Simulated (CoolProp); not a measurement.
The fluid at 412.41 K and 0.363 MPa expands adiabatically to 0.104 MPa with isentropic efficiency 0.7. The same conditions are run with several fluids, on thermodynamics alone (safety and materials aside).

Model: reference Helmholtz-energy equation of state of each fluid (dimethyl ether: Wu 2011; CH3F (R41): Lemmon 2006; ammonia: Gao 2020; CF3OCH3 (HFE-143m): Akasaka 2012; carbonyl sulfide: Lemmon 2006), in CoolProp.

```
fluid               work (kJ/kg)  final temperature (K)  final density (kg/m³)
------------------  ------------  ---------------------  ---------------------
dimethyl ether              60.0                  375.4                   1.55
CH3F (R41)                  77.5                  349.1                   1.23
ammonia                      152                  342.1                  0.627
CF3OCH3 (HFE-143m)          28.0                  384.5                   3.29
carbonyl sulfide            44.0                  351.7                   2.15
```
